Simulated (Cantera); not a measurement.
Input (Python, Cantera) and output of one run.

```python
import numpy as np
import cantera as ct

gas_names = """

""".split()
cond_names = """
    Ti4O7(s) Ti4O7(L) TiO(a) TiO(b) TiO(L) TiO2(ru) TiO2(L)
""".split()


# ... load() reads the species with a 1 bar reference pressure and builds the phases ...
species = {s.name: s for s in load("nasa_gas.yaml", gas_names) + load("nasa_condensed.yaml", cond_names)}
# Each term lists the table entries of one substance; the one whose range holds T is used.
reactions = {
    'Ti4O7 = TiO + 3 TiO2':
        [(-1, ['Ti4O7(s)', 'Ti4O7(L)']), (1, ['TiO(a)', 'TiO(b)', 'TiO(L)']), (3, ['TiO2(ru)', 'TiO2(L)'])],
}


def pick(names, T):
    return next(species[n] for n in names if species[n].thermo.min_temp <= T <= species[n].thermo.max_temp)


results = []
for label, terms in reactions.items():
    print(label)
    print("     T/K   dH/kJ  dS/(J/K)   dG/kJ   log10 K")
    for T in [300, 848, 948, 1048, 1148, 1248, 1348, 1448, 1548, 1648, 1748, 1848]:
        used = [(nu, pick(names, T)) for nu, names in terms]
        dH = sum(nu * s.thermo.h(T) for nu, s in used) / 1e6
        dS = sum(nu * s.thermo.s(T) for nu, s in used) / 1e3
        dG = dH - T * dS / 1e3
        logK = -dG * 1e6 / (ct.gas_constant * T * np.log(10))
        results.append((label, T, dH, dS, dG, logK, [s.name for _, s in used]))
        print(f"{T:8g} {dH:8.1f} {dS:8.1f} {dG:8.1f} {logK:8.2f}")
```

Output:

```
Ti4O7 = TiO + 3 TiO2
     T/K   dH/kJ  dS/(J/K)   dG/kJ   log10 K
     300     27.6    -13.1     31.5    -5.49
     848     22.6    -21.9     41.1    -2.53
     948     21.4    -23.2     43.4    -2.39
    1048     20.3    -24.3     45.7    -2.28
    1148     19.2    -25.2     48.2    -2.19
    1248     18.2    -26.1     50.8    -2.13
    1348     21.5    -23.5     53.2    -2.06
    1448     20.6    -24.2     55.6    -2.00
    1548     19.8    -24.7     58.0    -1.96
    1648     19.0    -25.1     60.5    -1.92
    1748     18.4    -25.5     63.0    -1.88
    1848     17.8    -25.8     65.6    -1.85
```

Standard-state values (1 bar) from the NASA 1993 polynomials, evaluated with Cantera. TiO: taken at fixed stoichiometry. Condensed species are held in their standard states even where they would react or evaporate.
